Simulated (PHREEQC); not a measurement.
Part of a PHREEQC output (ion-association model, phreeqc.dat) (species under 1e-09 mol/kgw left out):

```
Initial solution 1.

-----------------------------Solution composition------------------------------

	Elements           Molality       Moles

	C(4)              1.193e-05   1.193e-05  Equilibrium with CO2(g)
	F                 3.380e-01   3.380e-01
	N(-3)             1.500e-01   1.500e-01
	S(6)              2.900e-02   2.900e-02

----------------------------Description of solution----------------------------

                                       pH  =   2.444      Charge balance
                                       pe  =   4.000
    Specific Conductance (µS/cm,  20°C)  = 12527
                        Density (g/cm³)  =   1.00381
                               Volume (L)  =   1.00832
                        Activity of water  =   0.992
                 Ionic strength (mol/kgw)  =   1.626e-01
                       Mass of water (kg)  =   1.000e+00
                 Total alkalinity (eq/kg)  =  -2.460e-01
                       Total CO2 (mol/kg)  =   1.193e-05
                       Temperature (°C)  =  20.00
                  Electrical balance (eq)  =   1.104e-12
 Percent error, 100*(Cat-|An|)/(Cat+|An|)  =   0.00
                               Iterations  =  13
                                  Total H  = 1.118584e+02
                                  Total O  = 5.562224e+01

----------------------------Distribution of species----------------------------

                                               Log       Log       Log    mole V
   Species          Molality    Activity  Molality  Activity     Gamma  cm³/mol

   H+              4.462e-03   3.601e-03    -2.350    -2.444    -0.093      0.00
   H2O             5.551e+01   9.920e-01     1.744    -0.003     0.000     18.05
C(4)          1.193e-05
   CO2             1.193e-05   1.239e-05    -4.923    -4.907     0.016     34.19
   HCO3-           1.863e-09   1.416e-09    -8.730    -8.849    -0.119     25.01
F             3.380e-01
   HF              1.978e-01   2.053e-01    -0.704    -0.688     0.016     12.26
   F-              5.730e-02   4.157e-02    -1.242    -1.381    -0.139     -1.05
   HF2-            4.146e-02   3.140e-02    -1.382    -1.503    -0.121     22.14
N(-3)         1.500e-01
   NH4+            1.407e-01   9.886e-02    -0.852    -1.005    -0.153     18.05
   NH4SO4-         9.301e-03   7.045e-03    -2.031    -2.152    -0.121     36.84
   NH3             1.052e-08   1.092e-08    -7.978    -7.962     0.016     24.19
S(6)          2.900e-02
   SO4-2           1.740e-02   5.532e-03    -1.759    -2.257    -0.498     15.14
   NH4SO4-         9.301e-03   7.045e-03    -2.031    -2.152    -0.121     36.84
   HSO4-           2.298e-03   1.740e-03    -2.639    -2.759    -0.121     40.23

------------------------------Saturation indices-------------------------------

  Phase               SI** log IAP   log K(293 K,   1 atm)

  CO2(g)           -3.50     -4.91   -1.41  CO2	 Pressure   0.0 atm, phi 1.000
  H2(g)           -12.93    -16.02   -3.09  H2
  H2O(g)           -1.64     -0.00    1.63  H2O
  NH3(g)           -9.86     -7.96    1.90  NH3
  O2(g)           -59.14    -62.00   -2.85  O2

**For a gas, SI = log10(fugacity). Fugacity = pressure * phi / 1 atm.
  For ideal gases, phi = 1.
```

### Question
What share of the F does its main species hold, and what mean charge does dissolved F carry?

### Answer
HF holds 59 % of the F; over all its species the charge per F is -0.29.

Precipitation was switched off in this run. Rows of some solids may be left out of the saturation table. The pe isn't typed and stays at its default of 4, so the indices of metals, sulfur and redox gases mean little. The printed conductance leaves out ions that have no diffusion coefficient in the database.
